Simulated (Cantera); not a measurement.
An isothermal, constant-pressure homogeneous reactor starts with C₂H₆ : O₂ : N₂ = 0.018 : 0.0023 : 1 (molar parts), equivalence ratio 27, at 1198 K and 1.40 bar.

Detailed kinetics in Cantera: GRI-Mech 3.0 (53 species, 325 reactions). GRI-Mech 3.0 stops at C3 and has no aromatics, soot or wall deposition, so with more carbon than oxygen in the feed, carbon stays in small species such as C2H2 where larger ones or solid carbon would form.

One state of this run: x C₂H₆ = 6.57e-5; x O₂ = 5.88e-6; x HCN = 1.04e-9; x CH₄ = 0.00295; x CH₂O = 6.19e-7; x C₂H = 1.05e-11. x: mole fraction; the columns are a selection and need not sum to one.

**Question.** Which value of t (s) does it belong to?
A. 0.616
B. 0.00555
C. 2.00
D. 0.190

**Answer.** D, 0.190
